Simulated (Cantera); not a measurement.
A Cantera script and its output.

```python
import numpy as np
import cantera as ct

gas = ct.Solution("gri30.yaml")
gas.TPX = 523, 101325, {'C2H4': 1, 'O2': 2.73, 'N2': 10.3}
flame = ct.FreeFlame(gas, width=0.04)
flame.set_refine_criteria(ratio=3, slope=0.08, curve=0.16)
flame.transport_model = "mixture-averaged"
flame.solve(loglevel=0, auto=True)
z, T = flame.grid, flame.T
thick = (T[-1] - T[0]) / np.gradient(T, z).max()
show = ['C2H4', 'O2', 'CO2', 'CH4', 'H2O2', 'H']
print(f"laminar burning velocity  {flame.velocity[0] * 100:.3f} cm/s")
print(f"burnt temperature         {T[-1]:.1f} K")
print(f"thermal thickness         {thick * 1e3:.4f} mm")
print(f"grid points               {len(z)}")
z0 = z[flame.heat_release_rate.argmax()]
print(f"{'z/mm':>9s}{'T/K':>9s}{'u/(m/s)':>9s}" + "".join(f"{s:>11s}" for s in show))
rows = []
for k in (-3, -2, -1.5, -1, -0.5, -0.25, 0, 0.25, 0.5, 1, 2, 4, 8):
    zz = z0 + k * thick
    rows.append([k * thick, np.interp(zz, z, T), np.interp(zz, z, flame.velocity),
                 *(np.interp(zz, z, flame.X[gas.species_index(s)]) for s in show)])
    print(f"{rows[-1][0] * 1e3:9.3f}{rows[-1][1]:9.1f}{rows[-1][2]:9.3f}" + "".join(f"{x:11.3e}" for x in rows[-1][3:]))
```

It prints:

```
laminar burning velocity  215.539 cm/s
burnt temperature         2492.7 K
thermal thickness         0.2271 mm
grid points               153
     z/mm      T/K  u/(m/s)       C2H4         O2        CO2        CH4       H2O2          H
   -0.681    523.0    2.156  7.126e-02  1.945e-01  5.519e-09  3.060e-08  4.939e-09  1.573e-13
   -0.454    523.2    2.158  7.121e-02  1.944e-01  1.435e-07  5.215e-07  9.505e-08  1.363e-11
   -0.341    524.3    2.166  7.110e-02  1.941e-01  1.625e-06  3.859e-06  7.849e-07  4.547e-10
   -0.227    535.9    2.221  7.065e-02  1.926e-01  2.464e-05  3.518e-05  7.520e-06  2.817e-08
   -0.114    783.6    3.303  6.138e-02  1.723e-01  1.373e-03  6.940e-04  8.133e-05  7.875e-05
   -0.057   1229.4    5.291  3.858e-02  1.319e-01  6.311e-03  1.568e-03  8.922e-05  1.251e-03
    0.000   1668.2    7.331  1.212e-02  8.459e-02  1.542e-02  1.173e-03  5.826e-06  4.500e-03
    0.057   1922.0    8.527  1.441e-03  5.174e-02  2.681e-02  3.429e-04  5.758e-07  8.659e-03
    0.114   2008.3    8.912  7.025e-05  3.529e-02  3.830e-02  4.897e-05  2.493e-07  1.201e-02
    0.227   2053.8    9.065  6.950e-08  2.446e-02  5.531e-02  4.128e-07  2.054e-07  1.511e-02
    0.454   2103.7    9.224  1.452e-12  1.976e-02  6.854e-02  1.051e-10  1.734e-07  1.553e-02
    0.908   2166.7    9.451  2.187e-18  1.734e-02  7.384e-02  2.633e-15  1.409e-07  1.328e-02
    1.817   2245.0    9.738  7.575e-24  1.502e-02  7.731e-02  8.319e-16  1.113e-07  9.920e-03
```

Cantera simulation using GRI-Mech 3.0 (53 species, 325 reactions); the numbers are that mechanism's predictions, not measurements. GRI-Mech 3.0 was tuned for natural gas; its chemistry of ethylene as a main component is partial and can be far from experiment. Burning velocities carry a grid error of a few per cent, more on coarse grids.
